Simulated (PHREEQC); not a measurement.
Predominance of Cu at 25 °C: total Cu 0.002 mol/kgw, Cl 0.052, in an inert sodium salt; pH is set by adding NaOH or an inert acid, and the ionic strength runs from 0.17 to 0.32 mol/kgw over the map. No CO2 enters from the air. The second axis is pe, inside the stability field of water, with full redox equilibrium. The run lets Tenorite, Atacamite, CuMetal, Cuprite, Nantokite precipitate or redissolve, and no other solid.  Each point names the form that holds most of the Cu.

The numbers come from PHREEQC with the ion-association model, wateq4f.dat.

### Question
At pe = 5, how does the predominant form change with pH (grid from 1 to 13, step 1)?

### Answer
Cu+2 at pH 1 to 3; CuCl2- at pH 4 to 5; Atacamite (solid) at pH 6; Tenorite (solid) at pH 7 to 13.

Phases and species missing from the database can't appear, and slow reactions may keep a real system off this map.  Bromine and chlorine redox is not in the database.
